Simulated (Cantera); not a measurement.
# Reactions in the system N-O-V

Standard-state values (1 bar) from the NASA 1993 polynomials, evaluated with Cantera. Values are per mole of reaction as written; species without (g) are pure solids or liquids, kept so even where they would boil at 1 bar. VN, VO: taken at fixed stoichiometry.

2 VO + N₂O(g) ⇌ O₃(g) + 2 VN

| T (K) | ΔH° (kJ) | ΔS° (J/K) | ΔG° (kJ) | log10 K |
|---|---|---|---|---|
| 373 | 488.5 | 12.5 | 483.8 | -67.75 |
| 473 | 487.4 | 9.9 | 482.7 | -53.31 |
| 573 | 486.5 | 8.1 | 481.8 | -43.92 |
| 673 | 485.6 | 6.7 | 481.1 | -37.34 |
| 773 | 484.6 | 5.4 | 480.5 | -32.47 |
| 873 | 483.6 | 4.1 | 480.0 | -28.72 |
| 973 | 482.4 | 2.8 | 479.7 | -25.75 |

3 VO + NO(g) ⇌ V₂O₄ + VN

```csv
T (K),ΔH° (kJ),ΔS° (J/K),ΔG° (kJ),log10 K
373,-431.8,-162.3,-371.3,51.99
473,-431.7,-162.2,-355.0,39.20
573,-431.3,-161.4,-338.8,30.89
673,-430.8,-160.6,-322.7,25.05
773,-430.5,-160.1,-306.7,20.72
873,-430.2,-159.8,-290.7,17.39
973,-430.2,-159.8,-274.7,14.75
```

VO + N(g) ⇌ NO(g) + V

| T (K) | ΔH° (kJ) | ΔS° (J/K) | ΔG° (kJ) | log10 K |
|---|---|---|---|---|
| 373 | 49.4 | 44.5 | 32.8 | -4.60 |
| 473 | 48.0 | 41.1 | 28.6 | -3.15 |
| 573 | 46.5 | 38.2 | 24.6 | -2.24 |
| 673 | 44.9 | 35.7 | 20.9 | -1.62 |
| 773 | 43.3 | 33.4 | 17.4 | -1.18 |
| 873 | 41.6 | 31.4 | 14.2 | -0.85 |
| 973 | 39.9 | 29.6 | 11.2 | -0.60 |

4 N₂O(g) + 2 VN ⇌ 10 N(g) + V₂O₄

```csv
T (K),ΔH° (kJ),ΔS° (J/K),ΔG° (kJ),log10 K
373,3423.3,728.7,3151.4,-441.32
473,3431.6,748.5,3077.5,-339.85
573,3438.9,762.5,3001.9,-273.65
673,3445.3,772.9,2925.2,-227.03
773,3450.9,780.7,2847.4,-192.41
873,3455.9,786.8,2769.1,-165.68
973,3460.3,791.5,2690.1,-144.41
```
